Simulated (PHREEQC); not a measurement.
PHREEQC input (ion-association model, wateq4f.dat):

```
SOLUTION_SPECIES
  PO4-3 + 3H+ = H3PO4  # constants of phreeqc.dat
    -log_k 21.721
    -delta_h -10.1 kJ
SOLUTION 1
  temp 20
  units mol/kgw
  pH 7 charge
  F 0.1455
  K 0.0055
  P 0.00028
END
```

Output:

```
Initial solution 1.

-----------------------------Solution composition------------------------------

	Elements           Molality       Moles

	F                 1.455e-01   1.455e-01
	K                 5.500e-03   5.500e-03
	P                 2.800e-04   2.800e-04

----------------------------Description of solution----------------------------

                                       pH  =   2.156      Charge balance
                                       pe  =   4.000
                        Activity of water  =   0.998
                 Ionic strength (mol/kgw)  =   1.322e-02
                       Mass of water (kg)  =   1.000e+00
                 Total alkalinity (eq/kg)  =  -1.403e-01
                       Temperature (°C)  =  20.00
                  Electrical balance (eq)  =  -1.704e-13
 Percent error, 100*(Cat-|An|)/(Cat+|An|)  =  -0.00
                               Iterations  =   9
                                  Total H  = 1.111533e+02
                                  Total O  = 5.550734e+01

----------------------------Distribution of species----------------------------

                                               Log       Log       Log    mole V
   Species          Molality    Activity  Molality  Activity     Gamma  cm³/mol

   H+              7.723e-03   6.988e-03    -2.112    -2.156    -0.043      0.00
   OH-             1.091e-12   9.693e-13   -11.962   -12.014    -0.051     (0)
   H2O             5.551e+01   9.977e-01     1.744    -0.001     0.000     18.05
F             1.455e-01
   HF              8.460e-02   8.486e-02    -1.073    -1.071     0.001     (0)
   H2F2            2.236e-02   2.243e-02    -1.651    -1.649     0.001     (0)
   F-              9.963e-03   8.851e-03    -2.002    -2.053    -0.051     (0)
   HF2-            3.111e-03   2.764e-03    -2.507    -2.559    -0.051     (0)
H(0)          7.252e-16
   H2              3.626e-16   3.637e-16   -15.441   -15.439     0.001     (0)
K             5.500e-03
   K+              5.500e-03   4.889e-03    -2.260    -2.311    -0.051     (0)
   KHPO4-          1.236e-11   1.106e-11   -10.908   -10.956    -0.048     (0)
O(0)          0.000e+00
   O2              0.000e+00   0.000e+00   -63.146   -63.145     0.001     (0)
P             2.800e-04
   H2PO4-          1.502e-04   1.344e-04    -3.823    -3.872    -0.048     (0)
   H3PO4           1.298e-04   1.302e-04    -3.887    -3.886     0.001     (0)
   HPO4-2          1.821e-09   1.161e-09    -8.740    -8.935    -0.196     (0)
   KHPO4-          1.236e-11   1.106e-11   -10.908   -10.956    -0.048     (0)
   PO4-3           1.865e-19   6.763e-20   -18.729   -19.170    -0.440     (0)

------------------------------Saturation indices-------------------------------

  Phase               SI** log IAP   log K(293 K,   1 atm)

  H2(g)           -12.31    -15.44   -3.13  H2
  H2O(g)           -1.64     -0.00    1.64  H2O
  O2(g)           -60.29    -63.14   -2.85  O2

**For a gas, SI = log10(fugacity). Fugacity = pressure * phi / 1 atm.
  For ideal gases, phi = 1.
```

This is a speciation only: nothing precipitates in the calculation. Species that the database lacks are ignored. wateq4f.dat counts part of the HF as a dimer, H2F2, which phreeqc.dat doesn't know; its constant is uncertain. H3PO4, which wateq4f.dat lacks, is added to it with the constant of phreeqc.dat. Rows of some solids may be left out of the saturation table. The pe isn't typed and stays at its default of 4, so the indices of metals, sulfur and redox gases mean little.
